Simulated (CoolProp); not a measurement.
The fluid at 490.68 K and 8.21 MPa flows at 1.1 m/s in a round tube of 25 mm bore and 45 µm roughness, fully developed (64/Re and Nu = 3.66 if laminar; Colebrook and Gnielinski if turbulent). The same conditions are run with several fluids, on thermodynamics alone (safety and materials aside).

Model: reference Helmholtz-energy equation of state of each fluid (methanol: de Reuck 1993; n-nonane: Lemmon 2006; n-heptane: Span 2003; n-hexane: Thol 2019; n-dodecane: Lemmon 2004), in CoolProp.

Rank methanol, n-nonane, n-heptane, n-hexane, n-dodecane by Reynolds number, highest first.

methanol (194000), n-hexane (166000), n-heptane (142000), n-nonane (104000), n-dodecane (74100)

```
fluid       Darcy friction factor  pressure drop (Pa/m)  heat-transfer coefficient (W/(m² K))  mass flow (kg/h)
----------  ---------------------  --------------------  ------------------------------------  ----------------
methanol                   0.0238                   303                                  6050              1020
n-nonane                   0.0245                   337                                  2460              1100
n-heptane                  0.0241                   299                                  2640               996
n-hexane                   0.0239                   269                                  2840               904
n-dodecane                 0.0251                   373                                  2190              1190
```

Transport values come from each fluid's own correlations.
